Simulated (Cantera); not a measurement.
Input (Python, Cantera) and output of one run.

```python
import numpy as np
import cantera as ct

gas_names = """
    C CCL CCLF3 CCL2 CCL2F2 CCL3 CCL3F CCL4 CF CF2 CF3 CF4 CH CHCL CHCLF2 CHCL2F CHCL3 CHF3 CH2 CH2CLF
    CH2CL2 CH2F2 CH3 CH3CL CH3F CH4 C2 C2CL2 C2CL4 C2CL6 C2F2 C2F4 C2H C2HCL C2HF C2H2,acetylene
    C2H2,vinylidene C2H3,vinyl C2H4 C2H5 C2H6 C3 C3H3,propargyl C3H4,allene C3H4,propyne C3H4,cyclo-
    C3H5,allyl C3H6,propylene C3H6,cyclo- C3H7,n-propyl C3H7,i-propyl C3H8 C4 C4H2 C4H4,1,3-cyclo-
    C4H6,butadiene C4H6,2-butyne C4H6,cyclo- C4H8,1-butene C4H8,cis2-buten C4H8,tr2-butene
    C4H8,isobutene C4H8,cyclo- C4H9,n-butyl C4H9,i-butyl C4H9,s-butyl C4H9,t-butyl C4H10,isobutane
    C4H10,n-butane C5 C5H6,1,3cyclo- C5H8,cyclo- C5H10,1-pentene C5H10,cyclo- C5H11,pentyl
    C5H11,t-pentyl C5H12,n-pentane C5H12,i-pentane CH3C(CH3)2CH3 C6H2 C6H5,phenyl C6H6 C6H10,cyclo-
    C6H12,1-hexene C6H12,cyclo- C6H13,n-hexyl C7H7,benzyl C7H8 C7H14,1-heptene C7H15,n-heptyl
    C7H16,n-heptane C8H8,styrene C8H10,ethylbenz C8H16,1-octene C8H17,n-octyl C8H18,isooctane
    C8H18,n-octane C9H19,n-nonyl C10H8,naphthale C10H21,n-decyl C12H9,o-bipheny C12H10,bipheny CL CLF
    CLF3 CL2 F F2 H HCL HF H2 H2F2 H3F3 H4F4 H5F5 H6F6 H7F7
""".split()
cond_names = """
    C(gr) C6H6(L) C7H8(L) C8H18(L),n-octa
""".split()


def load(file, names, dense=False):
    # The tables refer to 1 bar. Condensed volumes are neglected.
    table = {s.name: s for s in ct.Species.list_from_file(file)}
    out = []
    for n in names:
        d = dict(table[n].input_data)
        d["thermo"] = dict(d["thermo"], **{"reference-pressure": 1e5})
        if dense:
            d["equation-of-state"] = {"model": "constant-volume", "density": "1e6 g/cm^3"}
        out.append(ct.Species.from_dict(d))
    return out


gas = ct.Solution(thermo="ideal-gas", species=load("nasa_gas.yaml", gas_names))
cond = {s.name: ct.Solution(thermo="fixed-stoichiometry", species=[s], name=s.name)
        for s in load("nasa_condensed.yaml", cond_names, dense=True)}
atoms = {
    'C2F6': {'C': 2, 'F': 6},
    'F2': {'F': 2},
    'HCl': {'H': 1, 'CL': 1},
}
top_T = {'C(gr)': 4500}  # K; cautious upper limits of use, not melting points


def equilibrate(T, P, feed):
    n = {}
    for name, mol in feed.items():
        for a, k in atoms[name].items():
            n[a] = n.get(a, 0.0) + k * mol
    gas.TPX = T, P, n
    mass = sum(n.values()) * gas.mean_molecular_weight
    gas.equilibrate("TP")
    valid = [c for c in cond.values() if c.min_temp <= T <= top_T.get(c.name, c.max_temp)]
    mix = ct.Mixture([(gas, mass / gas.mean_molecular_weight)] + [(c, 0.0) for c in valid])
    mix.T, mix.P = T, P
    mix.equilibrate("TP", solver="vcs", rtol=1e-11, max_steps=5000)
    return mix


results = []
T = 1125  # K
P = 31000  # Pa
for m in [0.081, 0.38, 0.69, 0.99, 1.3, 1.6, 1.9]:
    feed = {'C2F6': 1, 'F2': m, 'HCl': 1.8}  # mol
    mix = equilibrate(T, P, feed)
    results.append((T, P, feed, dict(zip(mix.species_names, mix.species_moles))))

top = {s: max(r[3][s] / sum(r[3][g] for g in gas_names) for r in results) for s in gas_names}
cols = sorted((s for s in top if top[s] > 1e-06), key=lambda s: -top[s])[:9]
seen = [c for c in cond_names if any(r[3].get(c, 0) > 1e-12 for r in results)]
print("log10 of partial pressures in bar; condensed amounts in mol")
print(f"{'n(F2)':>10s}" + "".join(f"{s[:9]:>10s}" for s in cols + seen))
for T, P, feed, n in results:
    ng = sum(n[g] for g in gas_names)
    print(f"{feed['F2']:10.4g}" + "".join(f"{np.log10(max(n[s] / ng * P / 1e5, 1e-99)):10.3f}" for s in cols)
          + "".join(f"{n.get(c, 0):10.4g}" for c in seen))
```

It prints:

```
log10 of partial pressures in bar; condensed amounts in mol
     n(F2)       CF4        HF       HCL       CL2     CCLF3        CL    CCL2F2       CLF     CCL3F     C(gr)
     0.081    -0.945    -1.154    -1.054    -1.500    -2.242    -3.438    -3.496    -7.247    -4.793    0.6404
      0.38    -0.918    -1.165    -1.078    -1.513    -2.229    -3.444    -3.495    -7.247    -4.806     0.493
      0.69    -0.893    -1.176    -1.102    -1.526    -2.217    -3.451    -3.497    -7.248    -4.820      0.34
      0.99    -0.872    -1.187    -1.125    -1.539    -2.208    -3.458    -3.499    -7.249    -4.834    0.1918
       1.3    -0.853    -1.198    -1.147    -1.552    -2.200    -3.464    -3.502    -7.251    -4.849   0.03844
       1.6    -0.859    -1.060    -1.402    -1.376    -2.599    -3.376    -4.295    -6.682    -6.035         0
       1.9    -0.880    -0.926    -3.910    -1.230    -5.262    -3.303    -9.600    -3.893   -13.982         0
```

These are equilibrium values from Cantera (NASA tables, ideal gas, pure condensed phases), not measurements of a reactor. The feed counts by its element totals alone. Gases not in the tables: C2F6 and larger saturated fluorocarbons.
